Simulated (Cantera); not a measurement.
An adiabatic, constant-volume homogeneous reactor starts with C2H4 : O2 : N2 = 1 : 5.17 : 19.4 (molar parts), at 1225 K and 1.00 bar. Integrator tolerance rtol = 1e-08.

Computed with Cantera and GRI-Mech 3.0 (53 species, 325 reactions). GRI-Mech 3.0 was tuned for natural gas; its chemistry of ethylene as a main component is partial and can be far from experiment.

**Question.** What does this change do: constant pressure in place of constant volume?

**Answer.** 
```csv
quantity,before,after
time of steepest temperature rise,0.239 ms,0.251 ms
temperature at 7.00 s,2635 K,2427 K
equilibrium temperature,2635 K,2427 K
x(C2H4) at 7.00 s,<1e-12 (gas-phase equilibrium <1e-12),<1e-12 (gas-phase equilibrium <1e-12)
x(O2) at 7.00 s,0.0769 (gas-phase equilibrium 0.0769),0.0787 (gas-phase equilibrium 0.0787)
x(H2O) at 7.00 s,0.0689 (gas-phase equilibrium 0.0689),0.0724 (gas-phase equilibrium 0.0724)
x(CH3) at 7.00 s,<1e-12 (gas-phase equilibrium <1e-12),<1e-12 (gas-phase equilibrium <1e-12)
x(CH2) at 7.00 s,<1e-12 (gas-phase equilibrium <1e-12),<1e-12 (gas-phase equilibrium <1e-12)
x(HO2) at 7.00 s,9.46e-6 (gas-phase equilibrium 9.46e-6),4.79e-6 (gas-phase equilibrium 4.79e-6)
x(C2H6) at 7.00 s,<1e-12 (gas-phase equilibrium <1e-12),<1e-12 (gas-phase equilibrium <1e-12)
```

**Question.** What does this change do: initial temperature 1225 to 1798 K?

**Answer.** 
| quantity | before | after |
|---|---|---|
| time of steepest temperature rise | 0.239 ms | 14.3 µs |
| temperature at 7.00 s | 2635 K | 2849 K |
| equilibrium temperature | 2635 K | 2849 K |
| x(C2H4) at 7.00 s | <1e-12 (gas-phase equilibrium <1e-12) | <1e-12 (gas-phase equilibrium <1e-12) |
| x(O2) at 7.00 s | 0.0769 (gas-phase equilibrium 0.0769) | 0.0754 (gas-phase equilibrium 0.0754) |
| x(H2O) at 7.00 s | 0.0689 (gas-phase equilibrium 0.0689) | 0.0589 (gas-phase equilibrium 0.0589) |
| x(CH3) at 7.00 s | <1e-12 (gas-phase equilibrium <1e-12) | <1e-12 (gas-phase equilibrium <1e-12) |
| x(CH2) at 7.00 s | <1e-12 (gas-phase equilibrium <1e-12) | <1e-12 (gas-phase equilibrium <1e-12) |
| x(HO2) at 7.00 s | 9.46e-6 (gas-phase equilibrium 9.46e-6) | 1.28e-5 (gas-phase equilibrium 1.28e-5) |
| x(C2H6) at 7.00 s | <1e-12 (gas-phase equilibrium <1e-12) | <1e-12 (gas-phase equilibrium <1e-12) |

**Question.** What does this change do: C2H4 1 to 2.4 parts?

**Answer.** 
```
quantity                                                            before                                      after
---------------------------------  ---------------------------------------  -----------------------------------------
time of steepest temperature rise                                 0.239 ms                                   0.289 ms
temperature at 7.00 s                                               2635 K                                     2999 K
equilibrium temperature                                             2635 K                                     2999 K
x(C2H4) at 7.00 s                    <1e-12 (gas-phase equilibrium <1e-12)      <1e-12 (gas-phase equilibrium <1e-12)
x(O2) at 7.00 s                      0.0769 (gas-phase equilibrium 0.0769)    0.00526 (gas-phase equilibrium 0.00526)
x(H2O) at 7.00 s                     0.0689 (gas-phase equilibrium 0.0689)        0.103 (gas-phase equilibrium 0.103)
x(CH3) at 7.00 s                     <1e-12 (gas-phase equilibrium <1e-12)  2.09e-12 (gas-phase equilibrium 2.58e-12)
x(CH2) at 7.00 s                     <1e-12 (gas-phase equilibrium <1e-12)  2.22e-12 (gas-phase equilibrium 2.30e-12)
x(HO2) at 7.00 s                   9.46e-6 (gas-phase equilibrium 9.46e-6)    3.48e-6 (gas-phase equilibrium 3.48e-6)
x(C2H6) at 7.00 s                    <1e-12 (gas-phase equilibrium <1e-12)      <1e-12 (gas-phase equilibrium <1e-12)
```
